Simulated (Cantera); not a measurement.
A Cantera script and what it prints.

```python
import numpy as np
import cantera as ct

gas_names = """
    C CCL CCL2 CCL3 CCL4 CH CHCL CHCL3 CH2 CH2CL2 CH3 CH3CL CH4 C2 C2CL2 C2CL4 C2CL6 C2H C2HCL
    C2H2,acetylene C2H2,vinylidene C2H3,vinyl C2H4 C2H5 C2H6 C3 C3H3,propargyl C3H4,allene C3H4,propyne
    C3H4,cyclo- C3H5,allyl C3H6,propylene C3H6,cyclo- C3H7,n-propyl C3H7,i-propyl C3H8 C4 C4H2
    C4H4,1,3-cyclo- C4H6,butadiene C4H6,2-butyne C4H6,cyclo- C4H8,1-butene C4H8,cis2-buten
    C4H8,tr2-butene C4H8,isobutene C4H8,cyclo- C4H9,n-butyl C4H9,i-butyl C4H9,s-butyl C4H9,t-butyl
    C4H10,isobutane C4H10,n-butane C5 C5H6,1,3cyclo- C5H8,cyclo- C5H10,1-pentene C5H10,cyclo-
    C5H11,pentyl C5H11,t-pentyl C5H12,n-pentane C5H12,i-pentane CH3C(CH3)2CH3 C6H2 C6H5,phenyl C6H6
    C6H10,cyclo- C6H12,1-hexene C6H12,cyclo- C6H13,n-hexyl C7H7,benzyl C7H8 C7H14,1-heptene
    C7H15,n-heptyl C7H16,n-heptane C8H8,styrene C8H10,ethylbenz C8H16,1-octene C8H17,n-octyl
    C8H18,isooctane C8H18,n-octane C9H19,n-nonyl C10H8,naphthale C10H21,n-decyl C12H9,o-bipheny
    C12H10,bipheny CL CL2 H HCL H2 Si SiC SiC2 SiC4H12 SiCL SiCL2 SiCL3 SiCL4 SiH SiHCL3 SiH2 SiH2CL2
    SiH3 SiH3CL SiH4 Si2 Si2C Si3
""".split()
cond_names = """
    C(gr) C6H6(L) C7H8(L) C8H18(L),n-octa Si(cr) Si(L) SiC(b)
""".split()


def load(file, names, dense=False):
    # The tables refer to 1 bar. Condensed volumes are neglected.
    table = {s.name: s for s in ct.Species.list_from_file(file)}
    out = []
    for n in names:
        d = dict(table[n].input_data)
        d["thermo"] = dict(d["thermo"], **{"reference-pressure": 1e5})
        if dense:
            d["equation-of-state"] = {"model": "constant-volume", "density": "1e6 g/cm^3"}
        out.append(ct.Species.from_dict(d))
    return out


gas = ct.Solution(thermo="ideal-gas", species=load("nasa_gas.yaml", gas_names))
cond = {s.name: ct.Solution(thermo="fixed-stoichiometry", species=[s], name=s.name)
        for s in load("nasa_condensed.yaml", cond_names, dense=True)}
atoms = {
    'SiHCl3': {'Si': 1, 'H': 1, 'CL': 3},
    'C3H8': {'C': 3, 'H': 8},
    'H2': {'H': 2},
}
top_T = {'C(gr)': 4500, 'SiC(b)': 3050}  # K; cautious upper limits of use, not melting points


def equilibrate(T, P, feed):
    n = {}
    for name, mol in feed.items():
        for a, k in atoms[name].items():
            n[a] = n.get(a, 0.0) + k * mol
    gas.TPX = T, P, n
    mass = sum(n.values()) * gas.mean_molecular_weight
    gas.equilibrate("TP")
    valid = [c for c in cond.values() if c.min_temp <= T <= top_T.get(c.name, c.max_temp)]
    mix = ct.Mixture([(gas, mass / gas.mean_molecular_weight)] + [(c, 0.0) for c in valid])
    mix.T, mix.P = T, P
    mix.equilibrate("TP", solver="vcs", rtol=1e-11, max_steps=5000)
    return mix


results = []
T = 2450  # K
P = 13000  # Pa
for m in [0.032, 0.041, 0.052, 0.066, 0.084, 0.11, 0.14, 0.17, 0.22, 0.28]:
    feed = {'SiHCl3': 1, 'C3H8': m, 'H2': 20}  # mol
    mix = equilibrate(T, P, feed)
    results.append((T, P, feed, dict(zip(mix.species_names, mix.species_moles))))

top = {s: max(r[3][s] / sum(r[3][g] for g in gas_names) for r in results) for s in gas_names}
cols = sorted((s for s in top if top[s] > 1e-05), key=lambda s: -top[s])[:5]
seen = [c for c in cond_names if any(r[3].get(c, 0) > 1e-12 for r in results)]
print("log10 of partial pressures in bar; condensed amounts in mol")
print(f"{'n(C3H8)':>10s}" + "".join(f"{s[:9]:>10s}" for s in cols + seen))
for T, P, feed, n in results:
    ng = sum(n[g] for g in gas_names)
    print(f"{feed['C3H8']:10.4g}" + "".join(f"{np.log10(max(n[s] / ng * P / 1e5, 1e-99)):10.3f}" for s in cols)
          + "".join(f"{n.get(c, 0):10.4g}" for c in seen))
```

Result:

```
log10 of partial pressures in bar; condensed amounts in mol
   n(C3H8)        H2       HCL         H        Si     SiCL2    SiC(b)
     0.032    -0.978    -1.907    -2.186    -2.618    -2.780         0
     0.041    -0.977    -1.905    -2.186    -2.632    -2.789   0.02492
     0.052    -0.977    -1.902    -2.186    -2.648    -2.800   0.05682
     0.066    -0.977    -1.899    -2.185    -2.670    -2.815   0.09694
     0.084    -0.976    -1.895    -2.185    -2.699    -2.836    0.1476
      0.11    -0.976    -1.888    -2.185    -2.742    -2.868    0.2187
      0.14    -0.975    -1.881    -2.185    -2.795    -2.907    0.2967
      0.17    -0.975    -1.875    -2.184    -2.850    -2.949    0.3692
      0.22    -0.974    -1.865    -2.184    -2.943    -3.024    0.4743
      0.28    -0.974    -1.857    -2.184    -3.048    -3.113    0.5703
```

Equilibrium computed with Cantera from the NASA thermochemical tables; the gas is ideal and each condensed phase is pure. The tables' values for SiCl, SiCl3 are old estimates; treat these amounts as uncertain. Gases not in the tables: Si2H6 and higher silanes.
